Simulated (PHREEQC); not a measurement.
PHREEQC input (ion-association model, wateq4f.dat):

```
SOLUTION 1
  temp 25
  units mg/L
  pH 3.46
  pe 10
  Na 178
  K 534
  Ca 965
  Mg 63.8
  Cl 431
  S(6) 3860 as SO4
  Al 193
  Ni 7.39
  O(0) 0.527
  Sr 1.95
END
```

Output:

```
Initial solution 1.

-----------------------------Solution composition------------------------------

	Elements           Molality       Moles

	Al                7.198e-03   7.198e-03
	Ca                2.423e-02   2.423e-02
	Cl                1.223e-02   1.223e-02
	K                 1.374e-02   1.374e-02
	Mg                2.641e-03   2.641e-03
	Na                7.791e-03   7.791e-03
	Ni                1.267e-04   1.267e-04
	O(0)              3.314e-05   3.314e-05
	S(6)              4.043e-02   4.043e-02
	Sr                2.239e-05   2.239e-05

----------------------------Description of solution----------------------------

                                       pH  =   3.460
                                       pe  =  10.000
                        Activity of water  =   0.998
                 Ionic strength (mol/kgw)  =   1.003e-01
                       Mass of water (kg)  =   1.000e+00
                 Total alkalinity (eq/kg)  =  -7.762e-04
                       Temperature (°C)  =  25.00
                  Electrical balance (eq)  =   4.838e-03
 Percent error, 100*(Cat-|An|)/(Cat+|An|)  =   4.05
                               Iterations  =   8
                                  Total H  = 1.110132e+02
                                  Total O  = 5.566800e+01

---------------------------------Redox couples---------------------------------

	Redox couple             pe  Eh (volts)

	O(-2)/O(0)          16.8677      0.9978

----------------------------Distribution of species----------------------------

                                               Log       Log       Log    mole V
   Species          Molality    Activity  Molality  Activity     Gamma  cm³/mol

   H+              4.202e-04   3.467e-04    -3.377    -3.460    -0.083      0.00
   OH-             3.786e-11   2.883e-11   -10.422   -10.540    -0.118     (0)
   H2O             5.551e+01   9.985e-01     1.744    -0.001     0.000     18.07
Al            7.198e-03
   AlSO4+          5.043e-03   3.914e-03    -2.297    -2.407    -0.110     (0)
   Al(SO4)2-       1.261e-03   9.787e-04    -2.899    -3.009    -0.110     (0)
   Al+3            8.821e-04   1.565e-04    -3.054    -3.805    -0.751     (0)
   AlOH+2          1.161e-05   4.478e-06    -4.935    -5.349    -0.414     (0)
   AlHSO4+2        3.234e-07   1.203e-07    -6.490    -6.920    -0.429     (0)
   Al(OH)2+        1.282e-07   1.011e-07    -6.892    -6.995    -0.103     (0)
   Al(OH)3         4.190e-11   4.288e-11   -10.378   -10.368     0.010     (0)
   Al(OH)4-        2.998e-13   2.327e-13   -12.523   -12.633    -0.110     (0)
Ca            2.423e-02
   Ca+2            1.511e-02   5.899e-03    -1.821    -2.229    -0.409     (0)
   CaSO4           9.093e-03   9.306e-03    -2.041    -2.031     0.010     (0)
   CaHSO4+         2.420e-05   1.890e-05    -4.616    -4.723    -0.107     (0)
   CaOH+           3.544e-12   2.819e-12   -11.450   -11.550    -0.099     (0)
Cl            1.223e-02
   Cl-             1.223e-02   9.345e-03    -1.912    -2.029    -0.117     (0)
   NiCl+           9.007e-07   7.034e-07    -6.045    -6.153    -0.107     (0)
   NiCl2           2.332e-08   2.387e-08    -7.632    -7.622     0.010     (0)
H(0)          1.663e-30
   H2              8.317e-31   8.511e-31   -30.080   -30.070     0.010     (0)
K             1.374e-02
   K+              1.304e-02   9.962e-03    -1.885    -2.002    -0.117     (0)
   KSO4-           7.023e-04   5.535e-04    -3.153    -3.257    -0.103     (0)
Mg            2.641e-03
   Mg+2            1.521e-03   6.182e-04    -2.818    -3.209    -0.391     (0)
   MgSO4           1.120e-03   1.146e-03    -2.951    -2.941     0.010     (0)
   MgOH+           8.070e-12   6.464e-12   -11.093   -11.190    -0.096     (0)
Na            7.791e-03
   Na+             7.496e-03   5.865e-03    -2.125    -2.232    -0.107     (0)
   NaSO4-          2.949e-04   2.324e-04    -3.530    -3.634    -0.103     (0)
Ni            1.267e-04
   Ni+2            8.054e-05   2.997e-05    -4.094    -4.523    -0.429     (0)
   NiSO4           4.514e-05   4.620e-05    -4.345    -4.335     0.010     (0)
   NiCl+           9.007e-07   7.034e-07    -6.045    -6.153    -0.107     (0)
   Ni(SO4)2-2      5.272e-08   1.962e-08    -7.278    -7.707    -0.429     (0)
   NiCl2           2.332e-08   2.387e-08    -7.632    -7.622     0.010     (0)
   NiOH+           1.525e-11   1.191e-11   -10.817   -10.924    -0.107     (0)
   Ni(OH)2         2.428e-17   2.485e-17   -16.615   -16.605     0.010     (0)
   Ni(OH)3-        9.162e-25   7.156e-25   -24.038   -24.145    -0.107     (0)
O(0)          3.314e-05
   O2              1.657e-05   1.696e-05    -4.781    -4.771     0.010     (0)
S(6)          4.043e-02
   SO4-2           2.124e-02   7.907e-03    -1.673    -2.102    -0.429     (0)
   CaSO4           9.093e-03   9.306e-03    -2.041    -2.031     0.010     (0)
   AlSO4+          5.043e-03   3.914e-03    -2.297    -2.407    -0.110     (0)
   Al(SO4)2-       1.261e-03   9.787e-04    -2.899    -3.009    -0.110     (0)
   MgSO4           1.120e-03   1.146e-03    -2.951    -2.941     0.010     (0)
   KSO4-           7.023e-04   5.535e-04    -3.153    -3.257    -0.103     (0)
   HSO4-           3.434e-04   2.665e-04    -3.464    -3.574    -0.110     (0)
   NaSO4-          2.949e-04   2.324e-04    -3.530    -3.634    -0.103     (0)
   NiSO4           4.514e-05   4.620e-05    -4.345    -4.335     0.010     (0)
   CaHSO4+         2.420e-05   1.890e-05    -4.616    -4.723    -0.107     (0)
   SrSO4           8.329e-06   8.524e-06    -5.079    -5.069     0.010     (0)
   AlHSO4+2        3.234e-07   1.203e-07    -6.490    -6.920    -0.429     (0)
   Ni(SO4)2-2      5.272e-08   1.962e-08    -7.278    -7.707    -0.429     (0)
Sr            2.239e-05
   Sr+2            1.407e-05   5.529e-06    -4.852    -5.257    -0.406     (0)
   SrSO4           8.329e-06   8.524e-06    -5.079    -5.069     0.010     (0)
   SrOH+           1.043e-15   8.165e-16   -14.982   -15.088    -0.106     (0)

------------------------------Saturation indices-------------------------------

  Phase               SI** log IAP   log K(298 K,   1 atm)

  Al(OH)3(a)       -4.23      6.57   10.80  Al(OH)3
  AlumK            -4.85    -10.02   -5.17  KAl(SO4)2:12H2O
  Alunite           4.53      3.13   -1.40  KAl3(SO4)2(OH)6
  Basaluminite     -5.43     17.27   22.70  Al4(OH)10SO4
  Boehmite         -2.01      6.57    8.58  AlOOH
  Brucite         -13.13      3.71   16.84  Mg(OH)2
  Bunsenite       -10.05      2.40   12.45  NiO
  Celestite        -0.73     -7.36   -6.63  SrSO4
  Diaspore         -0.31      6.57    6.88  AlOOH
  Epsomite         -3.18     -5.32   -2.14  MgSO4:7H2O
  Gibbsite         -1.54      6.57    8.11  Al(OH)3
  Gypsum            0.25     -4.33   -4.58  CaSO4:2H2O
  H2(g)           -26.92    -30.07   -3.15  H2
  H2O(g)           -1.51     -0.00    1.51  H2O
  Halite           -5.84     -4.26    1.58  NaCl
  Jurbanite         0.78     -2.45   -3.23  AlOHSO4
  Mirabilite       -5.46     -6.57   -1.11  Na2SO4:10H2O
  Morenosite       -4.27     -6.63   -2.36  NiSO4:7H2O
  Ni(OH)2          -8.40      2.40   10.80  Ni(OH)2
  Ni4(OH)6SO4     -31.44      0.56   32.00  Ni4(OH)6SO4
  O2(g)            -1.88     -4.77   -2.89  O2
  Portlandite     -18.11      4.69   22.80  Ca(OH)2
  Retgersite       -4.59     -6.63   -2.04  NiSO4:6H2O
  Thenardite       -6.39     -6.57   -0.18  Na2SO4

**For a gas, SI = log10(fugacity). Fugacity = pressure * phi / 1 atm.
  For ideal gases, phi = 1.
```

No solid was allowed to form. Examples of supersaturated solids here: Gypsum. Others may be too. Complexes and solids missing from the database can't appear. Rows of some solids may be left out of the saturation table.
